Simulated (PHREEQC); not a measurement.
Part of a PHREEQC output (Pitzer model, pitzer.dat) (species under 1e-09 mol/kgw left out):

```
Initial solution 1.

-----------------------------Solution composition------------------------------

	Elements           Molality       Moles

	Li                5.800e-03   5.800e-03
	Si                2.400e-07   2.400e-07

----------------------------Description of solution----------------------------

                                       pH  =  11.703      Charge balance
                                       pe  =   4.000
    Specific Conductance (µS/cm,  25°C)  = 1299
                        Density (g/cm³)  =   0.99941
                               Volume (L)  =   1.00073
                        Activity of water  =   1.000
                 Ionic strength (mol/kgw)  =   5.800e-03
                       Mass of water (kg)  =   1.000e+00
                 Total alkalinity (eq/kg)  =   5.800e-03
                       Temperature (°C)  =  25.00
                           Pressure (atm)  = 50.00
                  Electrical balance (eq)  =   1.537e-15
 Percent error, 100*(Cat-|An|)/(Cat+|An|)  =   0.00
                               Iterations  =  13
                         Gamma iterations  =   2
                      Osmotic coefficient  =   0.97353
                         Density of water  =   0.99925
                                  Total H  = 1.110182e+02
                                  Total O  = 5.551202e+01

----------------------------Distribution of species----------------------------

                                                    MacInnes  MacInnes
                                MacInnes       Log       Log       Log    mole V
   Species          Molality    Activity  Molality  Activity     Gamma  cm³/mol

   OH-             5.800e-03   5.332e-03    -2.237    -2.273    -0.037     -3.88
   H2O             5.551e+01   9.998e-01     1.744    -0.000     0.000     18.03
Li            5.800e-03
   Li+             5.800e-03   5.349e-03    -2.237    -2.272    -0.035     -1.23
Si            2.400e-07
   H3SiO4-         2.266e-07   2.080e-07    -6.645    -6.682    -0.037     28.15
   H2SiO4-2        1.076e-08   7.547e-09    -7.968    -8.122    -0.154     (0)
   H4SiO4          2.661e-09   2.666e-09    -8.575    -8.574     0.001     52.15

------------------------------Saturation indices-------------------------------

  Phase               SI** log IAP   log K(298 K,  50 atm)

  Chalcedony       -5.03     -8.57   -3.54  SiO2
  H2O(g)           -1.49     -0.00    1.49  H2O
  Quartz           -4.60     -8.57   -3.97  SiO2
  SiO2(a)          -5.92     -8.57   -2.65  SiO2

**For a gas, SI = log10(fugacity). Fugacity = pressure * phi / 1 atm.
  For ideal gases, phi = 1.
```

Problem. What share of the Si does its main species hold, and what mean charge does dissolved Si carry?

Solution. H3SiO4- holds 94 % of the Si; over all its species the charge per Si is -1.03.

Precipitation was switched off in this run. Complexes and solids missing from the database can't appear. Under pressure, the constants of complexes without a molar volume in the database are unreliable. Rows of some solids may be left out of the saturation table. The pe isn't typed and stays at its default of 4, so the indices of metals, sulfur and redox gases mean little. Solids without a molar volume get a wrong pressure term in the table.
